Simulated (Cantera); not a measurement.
An adiabatic, constant-volume homogeneous reactor starts with 2.97 % C₂H₄, 15.9 % O₂, 59.7 % N₂, 21.4 % H₂O, equivalence ratio 0.56, at 1025 K and 20.0 bar.

Detailed kinetics in Cantera: GRI-Mech 3.0 (53 species, 325 reactions). GRI-Mech 3.0 was tuned for natural gas; its chemistry of ethylene as a main component is partial and can be far from experiment. The pressure lies above the range GRI-Mech 3.0 was tuned for (to about 10 atm).

x: mole fraction; the columns are a selection and need not sum to one.

| t (s) | T (K) | P (bar) | x C₂H₄ | x O₂ | x H₂O | x H₂O₂ | x HCO | x HO₂ | x CH₂O |
|---|---|---|---|---|---|---|---|---|---|
| 1.00e-5 | 1025 | 20.0 | 0.0297 | 0.159 | 0.214 | <1e-12 | <1e-12 | 8.90e-11 | 2.61e-11 |
| 2.42e-5 | 1025 | 20.0 | 0.0297 | 0.159 | 0.214 | <1e-12 | <1e-12 | 2.53e-10 | 7.75e-11 |
| 5.88e-5 | 1025 | 20.0 | 0.0297 | 0.159 | 0.214 | <1e-12 | <1e-12 | 7.64e-10 | 2.48e-10 |
| 0.000143 | 1025 | 20.0 | 0.0297 | 0.159 | 0.214 | 4.22e-12 | <1e-12 | 2.50e-9 | 8.58e-10 |
| 0.000346 | 1025 | 20.0 | 0.0297 | 0.159 | 0.214 | 3.06e-11 | <1e-12 | 8.31e-9 | 2.99e-9 |
| 0.000838 | 1025 | 20.0 | 0.0297 | 0.159 | 0.214 | 2.18e-10 | <1e-12 | … | … |
| 0.00203 | 1025 | 20.0 | 0.0297 | 0.159 | 0.214 | … | <1e-12 | … | … |
| 0.00492 | 2240 | 43.7 | <1e-12 | 0.0694 | 0.271 | 1.79e-6 | 4.14e-11 | 1.24e-5 | 1.08e-12 |
| 0.0119 | 2236 | 43.7 | <1e-12 | 0.0686 | 0.271 | 1.76e-6 | 3.97e-11 | 1.22e-5 | 1.04e-12 |
| 0.0289 | 2230 | 43.5 | <1e-12 | 0.0674 | 0.271 | 1.71e-6 | 3.71e-11 | 1.18e-5 | <1e-12 |
| 0.0702 | 2225 | 43.5 | <1e-12 | 0.0664 | 0.272 | 1.68e-6 | 3.52e-11 | 1.14e-5 | <1e-12 |
| 0.170 | 2224 | 43.4 | <1e-12 | 0.0663 | 0.272 | 1.67e-6 | 3.49e-11 | 1.14e-5 | <1e-12 |
| 0.412 | 2224 | 43.4 | <1e-12 | 0.0663 | 0.272 | 1.67e-6 | 3.49e-11 | 1.14e-5 | <1e-12 |
| 1.00 | 2224 | 43.4 | <1e-12 | 0.0663 | 0.272 | 1.67e-6 | 3.49e-11 | 1.14e-5 | <1e-12 |

Q: Complete the blanks.

A: 
- 0.000838, x HO₂: 2.92e-8
- 0.000838, x CH₂O: 1.09e-8
- 0.00203, x H₂O₂: 3.74e-9
- 0.00203, x HO₂: 1.98e-7
- 0.00203, x CH₂O: 8.06e-8
